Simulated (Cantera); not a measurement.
Charge: 1 mol CHF3, 0.074 mol H2, at 1800 °C and 10.0 Torr.

Cantera equilibrium calculation (NASA polynomials, part measured and part estimated; ideal gas, pure solids and liquids). Candidate condensed phases: C, C6H6, C7H8, C8H18; 95 gas species. Gases not in the tables: C2F6 and larger saturated fluorocarbons. Rates play no part.

Base state: HF 0.663, CF4 0.214, CF2 0.0801, F 0.0384, CF3 0.00433, CF 0.000252 (mole fractions); condensed: C(graphite).

Task: What changes in the equilibrium state with this change: H2 from 0.074 to 0.39 mol?

Result: 
```tsv
species	before	after
HF	0.663	0.809
CF4	0.214	0.101
CF2	0.0801	0.0551
F	0.0384	0.0318
CF3	0.00433	0.00247
CF	0.000252	0.000209
C(graphite), mol	0.482	0.650
```

Task: What changes in the equilibrium state with this change: pressure from 10.0 Torr to 0.750 Torr?

Result: 
```csv
species,before,after
HF,0.663,0.539
F,0.0384,0.206
CF2,0.0801,0.174
CF4,0.214,0.0756
CF,0.000252,0.00136
CF3,0.00433,0.00379
"C(graphite), mol",0.482,0.458
```
